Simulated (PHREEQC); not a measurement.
0.44 mol of Pyrite (FeS2) reacts with 1 kg of water holding 58 mmol/kgw Na2CO3 at 25 °C by the database's rate law, with log area -0.1 (m² per mol), exponents 0.67, 0.5 (O2) and -0.11 (H+). Oxygen is held at 0.21 atm. The system is closed to CO2. No other solid was allowed to form.

Model: ion-association model, phreeqc.dat, run in PHREEQC.

```csv
time (s),pH,dissolved Fe (mol/kgw),dissolved S (mol/kgw)
10000,11.20,6.07e-6,1.21e-5
15800,11.20,9.59e-6,1.92e-5
25100,11.20,1.52e-5,3.05e-5
39800,11.19,2.41e-5,4.83e-5
63100,11.18,3.82e-5,7.65e-5
100000,11.17,6.05e-5,0.000121
158000,11.16,9.54e-5,0.000191
251000,11.13,0.000151,0.000302
398000,11.08,0.000238,0.000476
631000,11.02,0.000374,0.000748
1000000,10.92,0.000585,0.00117
1580000,10.79,0.000907,0.00181
2510000,10.62,0.00140,0.00281
3980000,10.42,0.00215,0.00430
6310000,10.19,0.00327,0.00654
1.00e7,9.93,0.00494,0.00987
```

Along this series the solution becomes supersaturated in solids that the run did not let form, among them Hematite.
